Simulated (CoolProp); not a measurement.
A single-stage vapour-compression cycle with CHF3 (R23): evaporating at 201.15 K (dew point), condensing at 247.15 K (bubble point), superheat 2 K, subcooling 2 K, compressor efficiency 0.85, no pressure losses. Each further row changes one setting.

The numbers come from the reference Helmholtz-energy equation of state, Penoncello 2003 in CoolProp.

| case | cooling COP | pressure ratio | discharge temperature (K) | refrigerating effect (kJ/kg) | volumetric capacity (kJ/m³) |
|---|---|---|---|---|---|
| as stated | … | 6.58 | 301.1 | 174 | 1340 |
| evaporating temperature 206.15 K | 3.44 | … | 293.3 | … | 1710 |
| condensing temperature 242.15 K | 3.38 | … | … | 181 | 1390 |
| subcooling 7 K | 3.04 | 6.58 | 301.1 | 181 | 1390 |
| superheat 12 K | 2.87 | 6.58 | 313.9 | 181 | 1310 |
| compressor efficiency 0.75 | 2.58 | 6.58 | 310.6 | 174 | 1340 |

Fill in the missing entries.


- as stated, cooling COP: 2.92
- evaporating temperature 206.15 K, pressure ratio: 5.12
- evaporating temperature 206.15 K, refrigerating effect (kJ/kg): 176
- condensing temperature 242.15 K, pressure ratio: 5.56
- condensing temperature 242.15 K, discharge temperature (K): 291.5
